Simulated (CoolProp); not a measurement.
A single-stage vapour-compression cycle with the fluid: evaporating at 300.15 K (dew point), condensing at 369.15 K (bubble point), superheat 2 K, subcooling 0 K, compressor efficiency 0.6, no pressure losses. The same conditions are run with several fluids, on thermodynamics alone (safety and materials aside).

The numbers come from the reference Helmholtz-energy equation of state of each fluid (R113: Marx 1992; isohexane: Lemmon 2006; cyclohexane: Zhou 2014; CF3OCH3 (HFE-143m): Akasaka 2012; 1-butene: Lemmon 2005; sulfur dioxide: Gao 2016) in CoolProp.

Question: Rank R113, isohexane, cyclohexane, CF3OCH3 (HFE-143m), 1-butene, sulfur dioxide by cooling COP, highest first.

Answer: cyclohexane (2.00), sulfur dioxide (1.94), R113 (1.83), isohexane (1.73), 1-butene (1.64), CF3OCH3 (HFE-143m) (1.08)

| fluid | pressure ratio | discharge temperature (K) | refrigerating effect (kJ/kg) | volumetric capacity (kJ/m³) |
|---|---|---|---|---|
| R113 | 8.19 | 376.9 | 85.9 | 318 |
| isohexane | 9.11 | 369.1 | 182 | 195 |
| cyclohexane | 11.0 | 389.2 | 253 | 122 |
| CF3OCH3 (HFE-143m) | 5.04 | 386.4 | 58.1 | 1670 |
| 1-butene | 5.24 | 386.2 | 185 | 1430 |
| sulfur dioxide | 6.10 | 503.2 | 253 | 2910 |

The compression ends wet for: isohexane.
